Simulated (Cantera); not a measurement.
Source: NASA polynomial tables (part measured, part estimated), evaluated in Cantera. Values are per mole of reaction as written; species without (g) are pure solids or liquids, kept so even where they would boil at 1 bar.

NH3(g) + O3(g) + Cr2N = 3 OH(g) + 2 CrN, with ΔH° = -86.8 kJ and ΔS° = 129.3 J/K at 300 K.

**Question.** How far is the shortcut ΔG° ≈ ΔH°(300 K) − T·ΔS°(300 K) from the full temperature-dependent value at 1273, 1323, 1373, 1423, 1473 K?

**Answer.** 
```
T (K)  shortcut (kJ)  full (kJ)  difference (kJ)  difference in log10 K
-----  -------------  ---------  ---------------  ---------------------
1273          -251.3     -270.6             19.2                  -0.79
1323          -257.8     -278.1             20.3                  -0.80
1373          -264.3     -285.6             21.3                  -0.81
1423          -270.7     -293.0             22.3                  -0.82
1473          -277.2     -300.5             23.3                  -0.83
```
The shortcut ignores the heat-capacity change of the reaction.
